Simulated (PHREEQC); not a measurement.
0.52 mol of Pyrite (FeS2) reacts with 1 kg of water holding 0.0002 mol/kgw Na2CO3 at 25 °C by the database's rate law, with log area 0.2 (m² per mol), exponents 0.67, 0.5 (O2) and -0.11 (H+). Oxygen alone is held at its pressure in air (log pO2 = -0.68). No CO2 enters from the air. Nothing may precipitate in this run.

Model: ion-association model, phreeqc.dat, run in PHREEQC.

```
time (s)    pH  dissolved Fe (mol/kgw)  dissolved S (mol/kgw)
--------  ----  ----------------------  ---------------------
50000     8.31                 4.80e-5                9.61e-5
100000    6.74                 7.53e-5               0.000151
150000    6.25                 9.77e-5               0.000195
200000    5.76                0.000118               0.000235
300000    4.48                0.000149               0.000298
350000    4.24                0.000162               0.000324
400000    4.10                0.000175               0.000349
450000    4.00                0.000187               0.000373
500000    3.92                0.000198               0.000397
550000    3.85                0.000210               0.000420
650000    3.75                0.000233               0.000465
700000    3.71                0.000244               0.000488
750000    3.67                0.000255               0.000510
800000    3.64                0.000266               0.000532
```

Along this series the solution becomes supersaturated in solids that the run did not let form, among them Goethite.
